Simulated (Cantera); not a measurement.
Cantera with NASA thermochemical tables; ideal gases at 1 bar, condensed phases pure. Values are per mole of reaction as written; species without (g) are pure solids or liquids, kept so even where they would boil at 1 bar. NbO: taken at fixed stoichiometry.

7 NbO2(g) + 2 NH3(g) = N2O(g) + 3 H2O2(g) + 7 NbO

```json
[
 {"T (K)": "300", "ΔH° (kJ)": "-1772.9", "ΔS° (J/K)": "-1049.7", "ΔG° (kJ)": "-1458.0", "log10 K": "253.86"},
 {"T (K)": "375", "ΔH° (kJ)": "-1767.1", "ΔS° (J/K)": "-1032.4", "ΔG° (kJ)": "-1380.0", "log10 K": "192.22"},
 {"T (K)": "475", "ΔH° (kJ)": "-1759.1", "ΔS° (J/K)": "-1013.5", "ΔG° (kJ)": "-1277.7", "log10 K": "140.50"},
 {"T (K)": "575", "ΔH° (kJ)": "-1750.9", "ΔS° (J/K)": "-997.8", "ΔG° (kJ)": "-1177.2", "log10 K": "106.94"},
 {"T (K)": "675", "ΔH° (kJ)": "-1742.5", "ΔS° (J/K)": "-984.4", "ΔG° (kJ)": "-1078.1", "log10 K": "83.42"},
 {"T (K)": "775", "ΔH° (kJ)": "-1733.8", "ΔS° (J/K)": "-972.4", "ΔG° (kJ)": "-980.2", "log10 K": "66.07"},
 {"T (K)": "875", "ΔH° (kJ)": "-1724.7", "ΔS° (J/K)": "-961.3", "ΔG° (kJ)": "-883.6", "log10 K": "52.75"},
 {"T (K)": "975", "ΔH° (kJ)": "?", "ΔS° (J/K)": "?", "ΔG° (kJ)": "?", "log10 K": "?"},
 {"T (K)": "1075", "ΔH° (kJ)": "-1704.8", "ΔS° (J/K)": "-940.9", "ΔG° (kJ)": "-693.4", "log10 K": "33.69"},
 {"T (K)": "1175", "ΔH° (kJ)": "?", "ΔS° (J/K)": "?", "ΔG° (kJ)": "?", "log10 K": "?"},
 {"T (K)": "1275", "ΔH° (kJ)": "?", "ΔS° (J/K)": "?", "ΔG° (kJ)": "?", "log10 K": "?"},
 {"T (K)": "1375", "ΔH° (kJ)": "-1670.9", "ΔS° (J/K)": "-913.1", "ΔG° (kJ)": "-415.4", "log10 K": "15.78"}
]
```

Task: What belongs in the gaps?

Result: 
- 975, ΔH° (kJ): -1715.0
- 975, ΔS° (J/K): -950.8
- 975, ΔG° (kJ): -788.0
- 975, log10 K: 42.21
- 1175, ΔH° (kJ): -1694.1
- 1175, ΔS° (J/K): -931.3
- 1175, ΔG° (kJ): -599.8
- 1175, log10 K: 26.66
- 1275, ΔH° (kJ): -1682.8
- 1275, ΔS° (J/K): -922.1
- 1275, ΔG° (kJ): -507.1
- 1275, log10 K: 20.78
